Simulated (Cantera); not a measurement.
Input: 1 mol CCl4, 0.083 mol H2, at 2848 K and 0.135 Torr.

Equilibrium computed with Cantera from the NASA thermochemical tables; the gas is ideal and each condensed phase is pure. Candidate condensed phases: C, C6H6, C7H8, C8H18; 91 gas species. The tables' values for CCl are old estimates; treat these amounts as uncertain. Kinetics and transport are ignored.

Base state: Cl 0.866, C3 0.0540, H 0.0350, C 0.0341, C2 0.00957, HCl 0.000850, C5 0.000189, C4 6.44e-5 (mole fractions); condensed: gas only.

**Question.** What changes in the equilibrium state with this change: CCl4 replaced by CHF3?

**Answer.** 
```csv
species,before,after
F,0,0.556
HF,0,0.217
H,0.0350,0.0936
Cl,0.866,0
CF,0,0.0266
C3,0.0540,0.0606
C2,0.00957,0.0103
C,0.0341,0.0355
HCl,0.000850,0
CF2,0,0.000427
CCl,1.55e-5,0
```

**Question.** What changes in the equilibrium state with this change: CCl4 replaced by c-C4F8?

**Answer.** 
```csv
species,before,after
F,0,0.780
C3,0.0540,0.100
CF,0,0.0442
Cl,0.866,0
HF,0,0.0133
H,0.0350,0.00410
C2,0.00957,0.0144
C,0.0341,0.0419
CF2,0,0.000995
HCl,0.000850,0
CCl,1.55e-5,0
H2,2.37e-5,3.24e-7
```
The feed counts by its element totals alone.
